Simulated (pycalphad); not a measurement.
## Phase fractions of Al-1.62Si-2.12C (at.%)

Computed with pycalphad from the COST 507 light-alloy database (1999), at 1 atm. The data set is of 1999 and partly superseded. Phase fractions are per mole of atoms.

```tsv
T (°C)	LIQUID	AL4C3	AL8SIC7	FCC_A1	AL4SIC4	DIAMOND_A4
1577	0.962	0.038	-	-	-	-
1527	0.958	0.042	-	-	-	-
1477	0.955	0.045	-	-	-	-
1427	0.953	0.047	-	-	-	-
1377	0.952	0.048	-	-	-	-
1327	0.951	0.049	-	-	-	-
1277	0.951	0.049	-	-	-	-
1227	0.951	0.049	-	-	-	-
1177	0.951	0.049	-	-	-	-
1127	0.951	0.049	-	-	-	-
1077	0.951	0.049	-	-	-	-
1027	0.951	0.049	-	-	-	-
977	0.951	0.049	-	-	-	-
927	0.951	0.049	-	-	-	-
877	0.951	0.049	-	-	-	-
827	0.951	0.049	-	-	-	-
777	0.951	0.049	-	-	-	-
727	0.951	0.014	0.035	-	-	-
677	0.952	-	0.048	-	-	-
627	0.166	-	0.048	0.786	-	-
577	-	-	-	0.952	0.048	-
527	-	-	-	0.951	0.048	0.002
477	-	-	-	0.947	0.048	0.005
427	-	-	-	0.945	0.048	0.008
377	-	-	0.048	0.940	-	0.011
327	-	-	0.048	0.939	-	0.012
277	-	-	0.048	0.939	-	0.013
227	-	-	0.048	0.938	-	0.013
```

Database names, with the compositions (at.%) that they take in these runs: AL4C3: Al 57 C 43; AL8SIC7: Al 50 C 44 Si 6; AL4SIC4: Al 44 C 44 Si 11. FCC_A1 is fcc; DIAMOND_A4 is diamond (Si).
